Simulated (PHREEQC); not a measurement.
PHREEQC input (ion-association model, wateq4f.dat):

```
SOLUTION_SPECIES
  PO4-3 + 3H+ = H3PO4  # constants of phreeqc.dat
    -log_k 21.721
    -delta_h -10.1 kJ
SOLUTION 1
  temp 75
  units mol/kgw
  pH 7 charge
  P 0.29
END
```

Output (species under 1e-12 mol/kgw left out):

```
Initial solution 1.

-----------------------------Solution composition------------------------------

	Elements           Molality       Moles

	P                 2.900e-01   2.900e-01

----------------------------Description of solution----------------------------

                                       pH  =   1.486      Charge balance
                                       pe  =   4.000
                        Activity of water  =   0.994
                 Ionic strength (mol/kgw)  =   3.827e-02
                       Mass of water (kg)  =   1.000e+00
                 Total alkalinity (eq/kg)  =  -2.900e-01
                       Temperature (°C)  =  75.00
                  Electrical balance (eq)  =   2.159e-14
 Percent error, 100*(Cat-|An|)/(Cat+|An|)  =   0.00
                               Iterations  =  11
                                  Total H  = 1.118824e+02
                                  Total O  = 5.666622e+01

----------------------------Distribution of species----------------------------

                                               Log       Log       Log    mole V
   Species          Molality    Activity  Molality  Activity     Gamma  cm³/mol

   H+              3.827e-02   3.263e-02    -1.417    -1.486    -0.069      0.00
   OH-             7.312e-12   5.947e-12   -11.136   -11.226    -0.090     (0)
   H2O             5.551e+01   9.944e-01     1.744    -0.002     0.000     18.48
P             2.900e-01
   H3PO4           2.517e-01   2.540e-01    -0.599    -0.595     0.004     (0)
   H2PO4-          3.827e-02   3.173e-02    -1.417    -1.499    -0.081     (0)
   HPO4-2          1.649e-07   7.675e-08    -6.783    -7.115    -0.332     (0)

------------------------------Saturation indices-------------------------------

  Phase               SI** log IAP   log K(348 K,   1 atm)

  H2(g)           -10.97    -14.31   -3.34  H2
  H2O(g)           -0.40     -0.00    0.40  H2O
  O2(g)           -46.85    -49.95   -3.10  O2

**For a gas, SI = log10(fugacity). Fugacity = pressure * phi / 1 atm.
  For ideal gases, phi = 1.
```

Precipitation was switched off in this run. H3PO4, which wateq4f.dat lacks, is added to it with the constant of phreeqc.dat. At this temperature some constants are extrapolated from 25 °C, and those without enthalpy data are left unchanged. Rows of some solids may be left out of the saturation table. The pe isn't typed and stays at its default of 4, so the indices of metals, sulfur and redox gases mean little. Solids whose constants lack an enthalpy keep their 25 °C log K in the table.
